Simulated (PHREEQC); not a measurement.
Model water analysis in mg/L, 25 °C, pH 6.74, pe -1.1: Na 2.78; K 0.1; Ca 30.1; Mg 0.0871; Cl 32.4; S(6) as SO4 21.4; Alkalinity as HCO3 17.5; Ba 0.14; Zn 0.105; Si as SiO2 0.262; Sr 0.774.

Valence states are taken as typed.

Computed with PHREEQC (ion-association model, wateq4f.dat).

This is a speciation only: nothing precipitates in the calculation.

Question: Estimate the charge-balance error.

Answer: charge-balance error 0.3 %.

Question: In which forms is Ba present?

Answer: Ba+2 94 %, BaSO4 6.1 % of the Ba.

The solution is supersaturated, for example in Barite, so a real one may precipitate; this is no full list.
